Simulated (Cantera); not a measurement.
Equilibrium for roasting and sulfation: Fe₂O₃ + SO₃ + N₂

A closed system holds: 1 mol Fe₂O₃, a varied amount of SO₃, 12 mol N₂, at 11000 Pa.

Method: chemical equilibrium by Gibbs-energy minimisation in Cantera with the NASA 1993 tables (ideal gas, pure condensed phases). Candidate condensed phases: Fe, FeO, FeS, FeSO₄, FeS₂, Fe₂O₃, Fe₂(SO₄)₃, Fe₃O₄, S; 19 gas species. The numbers say what is thermodynamically allowed, not how fast it happens.

Problem. Map the stable condensed phases over T = 650, 800, 950, 1100, 1250, 1400, 1550, 1700, 1850 K and n(SO₃) in mol = 0.18, 0.26, 0.37, 0.52, 0.74, 1.1, 1.5, 2.1, 3, 4.3.

Solution. 
```
T in K \ n(SO₃) in mol
         0.18 0.26 0.37 0.52 0.74  1.1  1.5  2.1    3  4.3
   1850     A    A    A    A    A    A    A    A    A    A
   1700     A    A    A    A    A    A    A    A    A    A
   1550     A    A    A    A    A    A    A    A    A    A
   1400     B    B    B    B    B    B    B    B    B    B
   1250     B    B    B    B    B    B    B    B    B    B
   1100     B    B    B    B    B    B    B    B    B    B
    950     B    B    B    B    B    B    B    B    B    B
    800     B    B    C    C    C    C    C    C    C    D
    650     C    C    C    C    C    C    C    C    C    D
```
A: Fe₃O₄; B: Fe₂O₃; C: Fe₂O₃ + Fe₂(SO₄)₃; D: Fe₂(SO₄)₃.
